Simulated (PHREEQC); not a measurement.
HNO3 is added in steps, without added water, to 1 kg of water holding 2.2 mmol/kgw Cu(NO3)2, 0.12 mmol/kgw HBF4 and 0.046 mmol/kgw KCl, at 25 °C. Oxygen is held at 0.21 atm. No CO2 enters from the air. Precipitation was switched off in this run.

Base run: PHREEQC, ion-association model, wateq4f.dat. Each further column changes one thing. The table gives F- (mol/kgw).

```csv
HNO3 added (mol),base,all activity coefficients set to 1,metal-ligand complexes left out,database phreeqc.dat,Davies equation for every ion
0,0.000329,0.000313,0.000336,0.000329,0.000330
0.0018,0.000139,0.000122,0.000140,0.000139,0.000140
0.0036,8.62e-5,7.30e-5,8.66e-5,8.63e-5,8.69e-5
0.0054,6.27e-5,5.19e-5,6.29e-5,6.28e-5,6.33e-5
0.0072,4.94e-5,4.02e-5,4.95e-5,4.95e-5,5.00e-5
0.009,4.09e-5,3.28e-5,4.10e-5,4.10e-5,4.15e-5
0.0108,3.50e-5,2.77e-5,3.51e-5,3.51e-5,3.55e-5
0.0126,3.06e-5,2.40e-5,3.07e-5,3.07e-5,3.11e-5
0.0144,2.73e-5,2.11e-5,2.73e-5,2.74e-5,2.77e-5
0.0162,2.46e-5,1.89e-5,2.47e-5,2.47e-5,2.51e-5
0.018,2.25e-5,1.71e-5,2.25e-5,2.25e-5,2.29e-5
```

Real BF4- forms and hydrolyses slowly; the run takes it at equilibrium. phreeqc.dat and wateq4f.dat share most of their constants, so their agreement is no independent check.
